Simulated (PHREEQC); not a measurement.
## Sulfide liquor: speciation

Consider water at 25 °C with 0.061 mol/kgw NaHS, 0.00016 mol/kgw NaOH and 3.7e-05 mol/kgw MnCl2. It is in equilibrium with CO2 at log p = 0 (atm). Otherwise closed; pH follows from the charge balance.

All values are PHREEQC results (ion-association model, wateq4f.dat), not measurements.

Each row changes one thing in this solution. No solid was allowed to form.

```json
[
 {"case": "as made", "pH": "6.38", "ionic strength (mol/kgw)": "0.0602", "HCO3- (mol/kgw)": "0.0443", "CO2 (mol/kgw)": "0.0336", "NaHCO3 (mol/kgw)": "0.000984", "MnHCO3+ (mol/kgw)": "2.27e-5", "SI of Rhodochrosite (MnCO3)": "+0.50", "SI of Nahcolite (NaHCO3)": "-2.20"},
 {"case": "NaHS replaced by NaAsO2 at the same molality", "pH": "6.51", "ionic strength (mol/kgw)": "0.0599", "HCO3- (mol/kgw)": "0.0596", "CO2 (mol/kgw)": "0.0336", "NaHCO3 (mol/kgw)": "0.00132", "MnHCO3+ (mol/kgw)": "2.44e-5", "SI of Rhodochrosite (MnCO3)": "+0.66", "SI of Nahcolite (NaHCO3)": "-2.08"},
 {"case": "diluted 5-fold with water", "pH": "5.82", "ionic strength (mol/kgw)": "0.0122", "HCO3- (mol/kgw)": "0.0112", "CO2 (mol/kgw)": "0.0340", "NaHCO3 (mol/kgw)": "6.14e-5", "MnHCO3+ (mol/kgw)": "2.89e-6", "SI of Rhodochrosite (MnCO3)": "-0.91", "SI of Nahcolite (NaHCO3)": "-3.41"},
 {"case": "0.11 mol/kgw NaHCO3 added", "pH": "6.82", "ionic strength (mol/kgw)": "0.165", "HCO3- (mol/kgw)": "0.132", "CO2 (mol/kgw)": "0.0328", "NaHCO3 (mol/kgw)": "0.00672", "MnHCO3+ (mol/kgw)": "2.56e-5", "SI of Rhodochrosite (MnCO3)": "+0.96", "SI of Nahcolite (NaHCO3)": "-1.36"},
 {"case": "NaOH from 0.00016 to 3.2e-05 mol/kgw", "pH": "6.38", "ionic strength (mol/kgw)": "0.0601", "HCO3- (mol/kgw)": "0.0442", "CO2 (mol/kgw)": "0.0336", "NaHCO3 (mol/kgw)": "0.000980", "MnHCO3+ (mol/kgw)": "2.27e-5", "SI of Rhodochrosite (MnCO3)": "+0.50", "SI of Nahcolite (NaHCO3)": "-2.20"},
 {"case": "NaHS from 0.061 to 0.0122 mol/kgw", "pH": "5.83", "ionic strength (mol/kgw)": "0.0124", "HCO3- (mol/kgw)": "0.0113", "CO2 (mol/kgw)": "0.0340", "NaHCO3 (mol/kgw)": "6.25e-5", "MnHCO3+ (mol/kgw)": "1.45e-5", "SI of Rhodochrosite (MnCO3)": "-0.21", "SI of Nahcolite (NaHCO3)": "-3.40"},
 {"case": "temperature from 25 to 75 °C", "pH": "6.53", "ionic strength (mol/kgw)": "0.0606", "HCO3- (mol/kgw)": "0.0268", "CO2 (mol/kgw)": "0.0132", "NaHCO3 (mol/kgw)": "0.000574", "MnHCO3+ (mol/kgw)": "1.72e-5", "SI of Rhodochrosite (MnCO3)": "+0.87", "SI of Nahcolite (NaHCO3)": "-2.83"}
]
```

Some of these states are supersaturated (in Rhodochrosite, for instance). At this temperature some constants are extrapolated from 25 °C, and those without enthalpy data are left unchanged. The polysulfide entries of wateq4f.dat were taken out for this run.
